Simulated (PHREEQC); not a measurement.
0.054 g of hydrous ferric oxide (600 m²/g; 0.2 weak and 0.005 strong sites per Fe, Dzombak-Morel constants, diffuse double layer) in 1 kg of water with 0.001 mol/kgw of an inert sodium salt and 1.8e-05 mol/kgw CdCl2, at 25 °C; the pH is set by adding NaOH or the inert anion's acid. Oxygen alone is held at its pressure in air (log pO2 = -0.68). The system is closed to CO2. Precipitation was switched off in this run.

The series has 17 steps of pH, from 4 to 12.

Model: ion-association model, wateq4f.dat, run in PHREEQC.

**Question.** Near which pH is half of the Cd sorbed, and on which side is more sorbed?

**Answer.** Near pH 7.5, with more sorbed at higher pH.

**Question.** At which pH does the surface charge pass through zero?

**Answer.** Near pH 8.4.
